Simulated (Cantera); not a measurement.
A perfectly stirred reactor is fed with 5.13 % C₂H₄, 20.0 % O₂, 74.9 % N₂, at 10.0 bar; it is adiabatic with a 548 K inlet, and is followed from long to short residence time, starting on the burning branch (τ in s: 0.044, 0.013, 0.0041, 0.0013, 0.00038, 0.00012, 3.6e-05, 1.1e-05, 3.3e-06).

Model: GRI-Mech 3.0 (53 species, 325 reactions), integrated in Cantera. GRI-Mech 3.0 was tuned for natural gas; its chemistry of ethylene as a main component is partial and can be far from experiment.

x: mole fraction; the columns are a selection and need not sum to one.

```
τ (s)    T (K)    x C₂H₄    x O₂    x C₂H   x H₂O    x CH₃   x H₂O₂
-------  -----  --------  ------  -------  ------  -------  -------
0.044     2306   4.77e-7  0.0443  3.30e-9   0.101  4.76e-8  3.02e-7
0.013     2307   1.54e-6  0.0453  1.07e-8   0.100  1.56e-7  3.11e-7
0.0041    2305   4.51e-6  0.0460  3.08e-8   0.100  4.69e-7  3.24e-7
0.0013    2293   1.21e-5  0.0468  7.91e-8  0.0997  1.31e-6        ?
0.00038   2262   3.05e-5  0.0483  1.82e-7  0.0984  3.58e-6        ?
0.00012   2206   6.85e-5  0.0508  3.44e-7  0.0965  8.73e-6        ?
3.6e-5    2111  0.000168  0.0556  5.99e-7  0.0935  2.27e-5        ?
1.1e-5    1955  0.000541  0.0658  9.07e-7  0.0897  6.99e-5        ?
3.3e-6     548    0.0513   0.200   <1e-12  <1e-12   <1e-12   <1e-12
```

Task: Fill in the missing entries.

Result: 
- 0.0013, x H₂O₂: 3.56e-7
- 0.00038, x H₂O₂: 4.49e-7
- 0.00012, x H₂O₂: 6.30e-7
- 3.6e-5, x H₂O₂: 9.64e-7
- 1.1e-5, x H₂O₂: 1.62e-6
